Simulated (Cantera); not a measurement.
What does this Cantera script print?

```python
import numpy as np
import cantera as ct

gas = ct.Solution("gri30.yaml")
gas.TPX = 375, 1000000, {'CH3OH': 1, 'O2': 2.17, 'N2': 8.17}
inlet = ct.Reservoir(gas, clone=True)
gas.equilibrate("HP")  # start burning
reactor = ct.IdealGasConstPressureReactor(gas, energy="on", clone=False)
exhaust = ct.Reservoir(gas, clone=True)
tau = [0.081, 0.035, 0.016, 0.0069, 0.003, 0.0013, 0.00058, 0.00026, 0.00011, 5e-05][0]
for a, b in ((inlet, reactor), (reactor, exhaust)):
    ct.MassFlowController(a, b, mdot=lambda t: reactor.mass / tau)
net = ct.ReactorNet([reactor])
show = ['CH3OH', 'O2', 'CH3', 'H2O2', 'CH2O', 'NO', 'OH']

rows = []
print(f"{'tau/s':>10s}{'T/K':>9s}" + "".join(f"{s:>11s}" for s in show))
for tau in [0.081, 0.035, 0.016, 0.0069, 0.003, 0.0013, 0.00058, 0.00026, 0.00011, 5e-05]:
    net.initial_time = 0.0
    net.advance(30 * tau)
    before = gas.X
    net.advance(40 * tau)
    drift = np.max(np.abs(gas.X - before) / (gas.X + 1e-9))
    rows.append([gas.T, *gas[show].X, drift])
    print(f"{tau:10.3e}{gas.T:9.1f}" + "".join(f"{x:11.3e}" for x in gas[show].X))
```

It prints:

```
     tau/s      T/K      CH3OH         O2        CH3       H2O2       CH2O         NO         OH
 8.100e-02   1927.2  8.515e-07  5.640e-02  3.017e-08  2.046e-07  6.737e-07  9.209e-05  8.008e-04
 3.500e-02   1926.4  1.832e-06  5.645e-02  5.977e-08  2.294e-07  1.453e-06  4.856e-05  8.591e-04
 1.600e-02   1924.9  3.590e-06  5.651e-02  1.031e-07  2.730e-07  2.857e-06  3.000e-05  9.541e-04
 6.900e-03   1921.9  7.058e-06  5.661e-02  1.671e-07  3.547e-07  5.655e-06  2.059e-05  1.112e-03
 3.000e-03   1916.9  1.330e-05  5.681e-02  2.498e-07  4.866e-07  1.076e-05  1.599e-05  1.330e-03
 1.300e-03   1908.3  2.465e-05  5.720e-02  3.641e-07  6.899e-07  2.017e-05  1.315e-05  1.604e-03
 5.800e-04   1894.4  4.464e-05  5.791e-02  5.456e-07  9.821e-07  3.697e-05  1.067e-05  1.896e-03
 2.600e-04   1870.8  8.260e-05  5.927e-02  9.207e-07  1.422e-06  6.907e-05  7.922e-06  2.149e-03
 1.100e-04   1821.8  1.797e-04  6.245e-02  1.975e-06  2.294e-06  1.499e-04  4.605e-06  2.144e-03
 5.000e-05    375.0  8.818e-02  1.914e-01  9.082e-30  1.017e-17  7.830e-17  6.718e-22  3.319e-34
```

Detailed kinetics in Cantera: GRI-Mech 3.0 (53 species, 325 reactions). GRI-Mech 3.0 was tuned for natural gas; its chemistry of methanol as a main component is partial and can be far from experiment.
